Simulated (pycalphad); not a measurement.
Computed with pycalphad from the COST 507 light-alloy database (1999), at 1 atm. These are 1990s assessments: newer ones move some temperatures and phases.

**Question.** How does the equilibrium phase assembly of Al-2.29Si-1.27C (at.%) change on cooling from 1850 K to 530 K?

**Answer.** 
```csv
T (K),phases above,phases below
1089.3,AL4C3 + LIQUID,AL4C3 + AL8SIC7 + LIQUID
1072.2,AL4C3 + AL8SIC7 + LIQUID,AL8SIC7 + LIQUID
920.0,AL8SIC7 + LIQUID,AL8SIC7 + FCC_A1 + LIQUID
877.7,AL8SIC7 + FCC_A1 + LIQUID,AL4SIC4 + FCC_A1 + LIQUID
850.1,AL4SIC4 + FCC_A1 + LIQUID,AL4SIC4 + DIAMOND_A4 + FCC_A1
698 ± 1,AL4SIC4 + DIAMOND_A4 + FCC_A1,AL8SIC7 + DIAMOND_A4 + FCC_A1
```
Changes were sought between steps of 40 K, so a narrower field can be missed. At the top of the range, 1850 K, the alloy is not yet fully liquid: it holds LIQUID + AL4C3.

Database names, with the compositions (at.%) that they take in these runs: AL4C3: Al 57 C 43; AL8SIC7: Al 50 C 44 Si 6; AL4SIC4: Al 44 C 44 Si 11. FCC_A1 is fcc; DIAMOND_A4 is diamond (Si).
